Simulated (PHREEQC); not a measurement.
**Acid mine or pickling water: an equilibrium model**

Model water analysis in mmol/kgw, 61 °C, pH 2.3, pe 12.5:

```tsv
constituent	mmol/kgw
Na	8.45
K	6.13
Ca	3.33
Mg	5.18
Cl	4.99
S(6)	18.7
Cd	0.0106
Pb	0.0403
F	0.3
```

Valence states are taken as typed.

Model: ion-association model, wateq4f.dat, run in PHREEQC.

### Question
Give the saturation index SI = log(IAP/K) of Gypsum (CaSO4:2H2O), Cotunnite (PbCl2), before anything precipitates. Which could form?

### Answer
Gypsum -0.73; Cotunnite -5.55. All of them are undersaturated. (pH 2.30.)

At this temperature some constants are extrapolated from 25 °C, and those without enthalpy data are left unchanged.
